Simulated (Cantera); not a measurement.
**Premixed flame**

A freely propagating, adiabatic, planar premixed flame of C2H6 : O2 : N2 = 1 : 2.92 : 11 (molar parts), unburnt at 625 K and 1.00 bar; mixture-averaged transport, grid criteria slope 0.08 and curve 0.16, no radiation.

Computed with Cantera and GRI-Mech 3.0 (53 species, 325 reactions). Burning velocities carry a grid error of a few per cent, more on coarse grids.

| z (mm) | T (K) | u (m/s) | x C2H6 | x O2 | x HCO | x N2O | x H2O2 | x CO2 |
|---|---|---|---|---|---|---|---|---|
| -0.846 | 625 | 1.48 | 0.0669 | 0.195 | <1e-8 | <1e-8 | 6.04e-8 | 2.33e-7 |
| -0.564 | 628 | 1.49 | 0.0667 | 0.194 | <1e-8 | <1e-8 | 8.95e-7 | 5.03e-6 |
| -0.423 | 636 | 1.52 | 0.0663 | 0.193 | <1e-8 | <1e-8 | 3.84e-6 | 2.81e-5 |
| -0.282 | 693 | 1.67 | 0.0643 | 0.187 | <1e-8 | <1e-8 | 2.14e-5 | 0.000268 |
| -0.141 | 1083 | 2.70 | 0.0451 | 0.148 | 1.74e-6 | <1e-8 | 6.55e-5 | 0.00361 |
| -0.0705 | 1498 | 3.84 | 0.0181 | 0.104 | 3.85e-5 | 1.57e-8 | 2.58e-5 | 0.00994 |
| 0 | 1876 | 4.91 | 0.00117 | 0.0556 | 0.000106 | 3.17e-8 | 2.01e-6 | 0.0207 |
| 0.0705 | 2050 | 5.38 | 6.16e-6 | 0.0267 | 4.06e-5 | 4.58e-8 | 3.40e-7 | 0.0332 |
| 0.141 | 2098 | 5.49 | <1e-8 | 0.0150 | 5.09e-6 | 5.35e-8 | 1.71e-7 | 0.0438 |
| 0.282 | 2131 | 5.55 | <1e-8 | 0.00887 | 1.88e-7 | 5.37e-8 | 1.43e-7 | 0.0554 |
| 0.564 | 2168 | 5.62 | <1e-8 | 0.00686 | 1.30e-7 | 5.05e-8 | 1.21e-7 | 0.0615 |
| 1.13 | 2217 | 5.73 | <1e-8 | 0.00545 | 1.01e-7 | 4.96e-8 | 9.82e-8 | 0.0635 |
| 2.26 | 2275 | 5.86 | <1e-8 | 0.00388 | 7.18e-8 | 4.92e-8 | 7.52e-8 | 0.0651 |
x: mole fraction of selected species; z is measured from the peak of heat release.

The laminar burning velocity comes out as 148 cm/s and the thermal thickness comes out as 0.282 mm. The peak x(HCO) comes out as 0.000107, the peak x(H2O2) is 6.57e-5 and the grid points is 147.
